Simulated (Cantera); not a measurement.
Charge: 1 mol Si, 4.4 mol HBr, 2.9 mol N₂, 2 mol Br₂, held at 0.0170 bar.

These are equilibrium values from Cantera (NASA tables, ideal gas, pure condensed phases), not measurements of a reactor. Candidate condensed phases: Br₂, Si, Si₃N₄; 28 gas species. The tables' values for SiBr₃ are old estimates; treat these amounts as uncertain. The numbers say what is thermodynamically allowed, not how fast it happens. All values below are at 1277 °C.

Base state: HBr 0.461, N₂ 0.314, Br 0.108, SiBr₄ 0.0547, SiBr₂ 0.0416, SiBr₃ 0.0119, H₂ 0.00750, Br₂ 0.00132 (mole fractions); condensed: gas only.

Problem. What changes in the equilibrium state with this change: pressure from 0.0170 bar to 0.0100 bar?

Solution. 
| species | before | after |
|---|---|---|
| HBr | 0.461 | 0.447 |
| N₂ | 0.314 | 0.305 |
| Br | 0.108 | 0.134 |
| SiBr₄ | 0.0547 | 0.0387 |
| SiBr₂ | 0.0416 | 0.0548 |
| SiBr₃ | 0.0119 | 0.0115 |
| SiHBr₃ | 6.87e-5 | 5.16e-5 |
| H | 2.09e-5 | 2.76e-5 |

Problem. What changes in the equilibrium state with this change: pressure from 0.0170 bar to 0.0970 bar?

Solution. 
```
species   before     after
-------  -------  --------
HBr        0.461     0.493
N₂         0.314     0.336
SiBr₄     0.0547    0.0951
Br         0.108    0.0463
SiBr₂     0.0416    0.0120
SiBr₃     0.0119   0.00846
H        2.09e-5   9.12e-6
SiHBr₃   6.87e-5  0.000121
H₂       0.00750   0.00812
Br₂      0.00132   0.00139
```
